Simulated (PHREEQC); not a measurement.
Part of a PHREEQC output (ion-association model, wateq4f.dat) (species under 1e-09 mol/kgw left out):

```
Initial solution 1.

-----------------------------Solution composition------------------------------

	Elements           Molality       Moles

	Cl                1.680e-04   1.680e-04
	Mn(2)             8.400e-05   8.400e-05
	N(-3)             9.800e-04   9.800e-04
	Na                1.200e-01   1.200e-01
	S(-2)             9.800e-04   9.800e-04

----------------------------Description of solution----------------------------

                                       pH  =  12.947      Charge balance
                                       pe  =   4.000
                        Activity of water  =   0.996
                 Ionic strength (mol/kgw)  =   1.207e-01
                       Mass of water (kg)  =   1.000e+00
                 Total alkalinity (eq/kg)  =   1.210e-01
                       Temperature (°C)  =  25.00
                  Electrical balance (eq)  =  -7.741e-17
 Percent error, 100*(Cat-|An|)/(Cat+|An|)  =  -0.00
                               Iterations  =  12
                                  Total H  = 1.111340e+02
                                  Total O  = 5.562456e+01

----------------------------Distribution of species----------------------------

                                               Log       Log       Log    mole V
   Species          Molality    Activity  Molality  Activity     Gamma  cm³/mol

   OH-             1.181e-01   8.823e-02    -0.928    -1.054    -0.127     (0)
   H2O             5.551e+01   9.959e-01     1.744    -0.002     0.000     18.07
Cl            1.680e-04
   Cl-             1.680e-04   1.260e-04    -3.775    -3.899    -0.125     (0)
Mn(2)         8.400e-05
   Mn(OH)3-        8.227e-05   6.345e-05    -4.085    -4.198    -0.113     (0)
   MnOH+           1.718e-06   1.325e-06    -5.765    -5.878    -0.113     (0)
   Mn+2            1.541e-08   5.848e-09    -7.812    -8.233    -0.421     (0)
N(-3)         9.800e-04
   NH3             9.797e-04   9.797e-04    -3.009    -3.009     0.000     (0)
   NH4+            2.520e-07   1.943e-07    -6.599    -6.712    -0.113     (0)
Na            1.200e-01
   Na+             1.200e-01   9.259e-02    -0.921    -1.033    -0.113     (0)
S(-2)         9.800e-04
   S-2             6.791e-04   2.403e-04    -3.168    -3.619    -0.451     (0)
   HS-             3.009e-04   2.248e-04    -3.522    -3.648    -0.127     (0)

------------------------------Saturation indices-------------------------------

  Phase               SI** log IAP   log K(298 K,   1 atm)

  Birnessite        7.95     51.55   43.60  MnO2
  H2(g)           -33.89    -37.04   -3.15  H2
  H2O(g)           -1.51     -0.00    1.51  H2O
  H2S(g)           -8.66     -9.65   -1.00  H2S
  Halite           -6.51     -4.93    1.58  NaCl
  Hausmannite      25.84     86.87   61.03  Mn3O4
  Manganite         9.26     34.60   25.34  MnOOH
  MnCl2:4H2O      -18.75    -16.04    2.71  MnCl2:4H2O
  MnS(Green)       -2.73      1.07    3.80  MnS
  NH3(g)           -4.78     -3.01    1.77  NH3
  Nsutite           8.99     51.55   42.56  MnO2
  O2(g)           -15.40    -18.30   -2.89  O2
  Pyrochroite       2.46     17.66   15.20  Mn(OH)2
  Pyrolusite       10.17     51.55   41.38  MnO2
  Sulfur           19.41      4.38  -15.03  S

**For a gas, SI = log10(fugacity). Fugacity = pressure * phi / 1 atm.
  For ideal gases, phi = 1.
```

Question: What share of the Mn does its main species hold, and what mean charge does dissolved Mn carry?

Answer: Mn(OH)3- holds 98 % of the Mn; over all its species the charge per Mn is -0.96.

Precipitation was switched off in this run. Examples of supersaturated solids here: Pyrochroite. Others may be too. Complexes and solids missing from the database can't appear. The database's pK near 12.9 for HS-/S-2 is now thought far too low, so its S-2 is overstated. The polysulfide entries of wateq4f.dat were taken out for this run. Rows of some solids may be left out of the saturation table. The pe isn't typed and stays at its default of 4, so the indices of metals, sulfur and redox gases mean little.
